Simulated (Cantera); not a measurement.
A perfectly stirred reactor is fed with C2H6 : O2 : N2 = 0.0058 : 0.02 : 1 (molar parts), equivalence ratio 1.0, at 1.00 bar; it is held at 925 K, and followed from long to short residence time.

Computed with Cantera and GRI-Mech 3.0 (53 species, 325 reactions). The temperature is held fixed by assumption; the heat of reaction is taken as removed at once.

Task: Predict: x(C2H6) at τ = 4.50 s; x(O2) at τ = 4.50 s; x(CH2CO) at τ = 4.50 s; x(HCO) at τ = 4.50 s; x(C2H6) at τ = 0.130 s; x(O2) at τ = 0.130 s.

Result: x(C2H6) at τ = 4.50 s: 0.000267
x(O2) at τ = 4.50 s: 0.00610
x(CH2CO) at τ = 4.50 s: 7.55e-5
x(HCO) at τ = 4.50 s: 1.19e-9
x(C2H6) at τ = 0.130 s: 0.00565
x(O2) at τ = 0.130 s: 0.0195
